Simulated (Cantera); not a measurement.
An isothermal, constant-pressure homogeneous reactor starts with 0.261 % C₂H₄, 2.91 % O₂, 96.8 % N₂, at 1375 K and 1200 Torr.

Detailed kinetics in Cantera: GRI-Mech 3.0 (53 species, 325 reactions). GRI-Mech 3.0 was tuned for natural gas; its chemistry of ethylene as a main component is partial and can be far from experiment.

x: mole fraction; the columns are a selection and need not sum to one.

```csv
t (s),x C₂H₄,x O₂,x H₂O,x NO₂,x CH₂,x O,x H₂O₂
0.000200,0.00231,0.0287,0.000146,1.12e-12,4.70e-7,3.21e-5,8.63e-7
0.000632,<1e-12,0.0224,0.00498,8.64e-10,<1e-12,0.000510,1.69e-7
0.00200,<1e-12,0.0217,0.00513,?,<1e-12,0.000161,8.18e-8
0.00632,<1e-12,0.0213,0.00519,?,<1e-12,3.57e-5,2.67e-8
0.0200,<1e-12,0.0212,0.00522,?,<1e-12,5.26e-6,5.28e-9
0.0632,<1e-12,0.0212,0.00522,?,<1e-12,7.36e-7,8.56e-10
0.200,<1e-12,0.0212,0.00523,?,<1e-12,1.58e-7,1.92e-10
0.632,<1e-12,0.0212,0.00523,2.24e-9,<1e-12,7.74e-8,9.54e-11
2.00,<1e-12,0.0212,0.00523,2.22e-9,<1e-12,7.38e-8,9.10e-11
6.32,<1e-12,0.0212,0.00523,2.22e-9,<1e-12,7.38e-8,9.10e-11
20.0,<1e-12,0.0212,0.00523,2.24e-9,<1e-12,7.38e-8,9.10e-11
```

Some entries are withheld; supply them.


- 0.00200, x NO₂: 2.42e-9
- 0.00632, x NO₂: 5.74e-9
- 0.0200, x NO₂: 8.78e-9
- 0.0632, x NO₂: 5.99e-9
- 0.200, x NO₂: 2.94e-9
